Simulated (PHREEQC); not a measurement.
PHREEQC input (ion-association model, wateq4f.dat):

```
SOLUTION 1
  temp 20
  units mol/kgw
  pH 7 charge
  S(6) 0.12613
  Zn 0.00013
  Fe(3) 0.03
END
```

Output (species under 1e-08 mol/kgw left out):

```
Initial solution 1.

-----------------------------Solution composition------------------------------

	Elements           Molality       Moles

	Fe(3)             3.000e-02   3.000e-02
	S(6)              1.261e-01   1.261e-01
	Zn                1.300e-04   1.300e-04

----------------------------Description of solution----------------------------

                                       pH  =   1.157      Charge balance
                                       pe  =   4.000
                        Activity of water  =   0.996
                 Ionic strength (mol/kgw)  =   1.606e-01
                       Mass of water (kg)  =   1.000e+00
                 Total alkalinity (eq/kg)  =  -2.220e-01
                       Temperature (°C)  =  20.00
                  Electrical balance (eq)  =   1.220e-11
 Percent error, 100*(Cat-|An|)/(Cat+|An|)  =   0.00
                               Iterations  =  13
                                  Total H  = 1.111745e+02
                                  Total O  = 5.601077e+01

----------------------------Distribution of species----------------------------

                                               Log       Log       Log    mole V
   Species          Molality    Activity  Molality  Activity     Gamma  cm³/mol

   H+              8.635e-02   6.972e-02    -1.064    -1.157    -0.093      0.00
   H2O             5.551e+01   9.964e-01     1.744    -0.002     0.000     18.05
Fe(3)         3.000e-02
   FeSO4+          1.794e-02   1.354e-02    -1.746    -1.869    -0.122     (0)
   FeHSO4+2        7.699e-03   2.542e-03    -2.114    -2.595    -0.481     (0)
   Fe(SO4)2-       3.187e-03   2.416e-03    -2.497    -2.617    -0.120     (0)
   Fe+3            1.138e-03   1.660e-04    -2.944    -3.780    -0.836     (0)
   FeOH+2          3.504e-05   1.135e-05    -4.455    -4.945    -0.489     (0)
   Fe2(OH)2+4      3.605e-07   4.281e-09    -6.443    -8.368    -1.925     (0)
   Fe(OH)2+        5.821e-08   4.430e-08    -7.235    -7.354    -0.119     (0)
S(6)          1.261e-01
   HSO4-           6.798e-02   5.070e-02    -1.168    -1.295    -0.127     (0)
   SO4-2           2.607e-02   8.322e-03    -1.584    -2.080    -0.496     (0)
   FeSO4+          1.794e-02   1.354e-02    -1.746    -1.869    -0.122     (0)
   FeHSO4+2        7.699e-03   2.542e-03    -2.114    -2.595    -0.481     (0)
   Fe(SO4)2-       3.187e-03   2.416e-03    -2.497    -2.617    -0.120     (0)
   ZnSO4           4.655e-05   4.831e-05    -4.332    -4.316     0.016     (0)
   Zn(SO4)2-2      1.029e-05   3.398e-06    -4.987    -5.469    -0.481     (0)
Zn            1.300e-04
   Zn+2            7.315e-05   2.575e-05    -4.136    -4.589    -0.453     (0)
   ZnSO4           4.655e-05   4.831e-05    -4.332    -4.316     0.016     (0)
   Zn(SO4)2-2      1.029e-05   3.398e-06    -4.987    -5.469    -0.481     (0)

------------------------------Saturation indices-------------------------------

  Phase               SI** log IAP   log K(293 K,   1 atm)

  Bianchite        -4.92     -6.68   -1.76  ZnSO4:6H2O
  Fe(OH)3(a)       -5.21     -0.31    4.89  Fe(OH)3
  Goethite          0.51     -0.31   -0.82  FeOOH
  Goslarite        -4.68     -6.68   -2.00  ZnSO4:7H2O
  H2(g)           -10.31    -13.44   -3.13  H2
  H2O(g)           -1.64     -0.00    1.64  H2O
  Hematite          3.00     -0.62   -3.62  Fe2O3
  JarositeH        -5.03     -9.73   -4.70  (H3O)Fe3(SO4)2(OH)6
  Maghemite        -7.01     -0.62    6.39  Fe2O3
  O2(g)           -64.29    -67.14   -2.85  O2
  Zincite(c)      -13.69     -2.28   11.41  ZnO
  Zincosite        -9.92     -6.67    3.25  ZnSO4
  Zn(OH)2-a       -14.73     -2.28   12.45  Zn(OH)2
  Zn(OH)2-b       -14.03     -2.28   11.75  Zn(OH)2
  Zn(OH)2-c       -14.48     -2.28   12.20  Zn(OH)2
  Zn(OH)2-e       -13.78     -2.28   11.50  Zn(OH)2
  Zn(OH)2-g       -13.99     -2.28   11.71  Zn(OH)2
  Zn2(OH)2SO4     -16.45     -8.95    7.50  Zn2(OH)2SO4
  Zn3O(SO4)2      -35.41    -15.62   19.80  ZnO:2ZnSO4
  Zn4(OH)6SO4     -41.91    -13.51   28.40  Zn4(OH)6SO4
  ZnMetal         -38.81    -12.59   26.22  Zn
  ZnO(a)          -13.59     -2.28   11.31  ZnO
  ZnSO4:H2O        -6.23     -6.67   -0.44  ZnSO4:H2O

**For a gas, SI = log10(fugacity). Fugacity = pressure * phi / 1 atm.
  For ideal gases, phi = 1.
```

No solid was allowed to form. Examples of supersaturated solids here: Hematite (slow to form), Goethite (slow to form). Others may be too. Complexes and solids missing from the database can't appear. Rows of some solids may be left out of the saturation table. The pe isn't typed and stays at its default of 4, so the indices of metals, sulfur and redox gases mean little.
